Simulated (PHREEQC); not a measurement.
# Silver or lead bath: an equilibrium model

Make-up at 25 °C: 0.00022 mol/kgw PbCl2, 0.0025 mol/kgw HBF4 and 0.00025 mol/kgw Zn(NO3)2. Closed to the air; pH follows from the charge balance.

All values are PHREEQC results (ion-association model, wateq4f.dat), not measurements.

Each row changes one thing in this solution. No solid was allowed to form.

```csv
case,pH,ionic strength (mol/kgw),Pb+2 (mol/kgw),PbCl+ (mol/kgw),PbNO3+ (mol/kgw),ZnCl+ (mol/kgw),SI of Cotunnite (PbCl2),SI of Pb(OH)2 (Pb(OH)2)
as made,2.63,0.00390,0.000213,2.83e-6,1.20e-6,2.24e-7,-5.80,-6.68
temperature from 25 to 10 °C,2.60,0.00403,0.000214,1.93e-6,1.21e-6,1.12e-7,-5.57,-7.27
PbCl2 from 0.00022 to 0.00044 mol/kgw,2.63,0.00454,0.000421,1.09e-5,2.32e-6,4.37e-7,-4.92,-6.39
Zn(NO3)2 from 0.00025 to 0.000225 mol/kgw,2.63,0.00382,0.000213,2.84e-6,1.08e-6,2.02e-7,-5.80,-6.68
HBF4 left out,5.71,0.00140,0.000214,3.14e-6,1.33e-6,2.49e-7,-5.73,-0.47
Zn(NO3)2 from 0.00025 to 0.000375 mol/kgw,2.63,0.00427,0.000213,2.79e-6,1.77e-6,3.32e-7,-5.81,-6.69
9.4e-05 mol/kgw CO2 added,2.63,0.00390,0.000213,2.83e-6,1.20e-6,2.24e-7,-5.80,-6.68
HBF4 replaced by LiF at the same molality,6.06,0.00387,0.000205,2.72e-6,1.15e-6,2.20e-7,-5.81,+0.16
HBF4 replaced by H2SiF6 at the same molality,2.39,0.00781,0.000215,2.58e-6,1.09e-6,2.05e-7,-5.86,-7.20
```

Some of these states are supersaturated (in Pb(OH)2, Quartz (slow to form), Chalcedony (slow to form), for instance). Constants without temperature data keep their 25 °C values here. Real BF4- forms and hydrolyses slowly; the run takes it at equilibrium.
